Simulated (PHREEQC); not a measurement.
A solution holds 0.017 mol HF, 0.1 mol (CH3)4NF and 0.057 mol H3PO4 per kg of water, at 75 °C. Closed to the air; pH follows from the charge balance.

Equilibrium calculation in PHREEQC: ion-association model, wateq4f.dat.

Precipitation was switched off in this run.

Question: Estimate the pH, ionic strength.

Answer: pH 3.30; ionic strength 0.101 mol/kgw.

Question: In which forms is F present?

Answer: HF 48 %, F- 33 %, HF2- 17 %, H2F2 2.0 % of the F.

Complexes and solids missing from the database can't appear. (CH3)4N+ isn't in the database: it is added as a free cation with an ion size of 4 Å. H3PO4, which wateq4f.dat lacks, is added to it with the constant of phreeqc.dat. Away from 25 °C the constants follow the database's enthalpies or fits; those with neither stay at their 25 °C values.
